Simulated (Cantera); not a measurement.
# Equilibrium for fluorocarbon and chlorocarbon gases: CCl₄ + H₂

Input: 1 mol CCl₄, a varied amount of H₂, at 1950 °C and 0.350 bar.

Equilibrium computed with Cantera from the NASA thermochemical tables; the gas is ideal and each condensed phase is pure. Candidate condensed phases: C, C₆H₆, C₇H₈, C₈H₁₈; 91 gas species. Rates play no part.

From 0.57 mol H₂ to 4.9 mol H₂ the condensed part is C(graphite). The main C-bearing gas is C₂Cl₂ at 0.57 mol H₂ and C₂H₂ (acetylene) at 4.9 mol H₂.

```
n(H₂) (mol)  x HCl     x Cl      x H₂     x Cl₂       x H  x C₂H₂ (acetylene)   x C₂Cl₂  x C₂HCl  n C(graphite)
-----------  -----  -------  --------  --------  --------  ------------------  --------  -------  -------------
0.57         0.301    0.642   1.36e-5    0.0569   4.00e-5             3.96e-8  0.000134  6.05e-6          0.999
0.96         0.495    0.474   6.74e-5    0.0310   8.89e-5             1.96e-7   7.29e-5  9.94e-6          0.999
1.4          0.706    0.282  0.000388    0.0110  0.000213             1.13e-6   2.58e-5  1.42e-5          1.000
1.7          0.846    0.148   0.00201   0.00305  0.000486             5.83e-6   7.15e-6  1.70e-5          1.000
2.1          0.921   0.0359    0.0408  0.000178   0.00219            0.000119   4.17e-7  1.85e-5          0.999
2.5          0.859   0.0197     0.118   5.36e-5   0.00371            0.000341   1.26e-7  1.72e-5          0.997
2.9          0.794   0.0145     0.186   2.89e-5   0.00468            0.000541   6.79e-8  1.59e-5          0.994
3.3          0.737   0.0117     0.246   1.89e-5   0.00537            0.000713   4.43e-8  1.48e-5          0.992
3.7          0.686  0.00990     0.297   1.36e-5   0.00591            0.000863   3.18e-8  1.38e-5          0.990
4.1          0.642  0.00864     0.342   1.03e-5   0.00634            0.000993   2.42e-8  1.29e-5          0.988
4.5          0.603  0.00769     0.381   8.16e-6   0.00669             0.00111   1.92e-8  1.21e-5          0.985
4.9          0.569  0.00694     0.416   6.64e-6   0.00699             0.00121   1.56e-8  1.14e-5          0.983
```
x: gas mole fraction; n: condensed amount in mol.
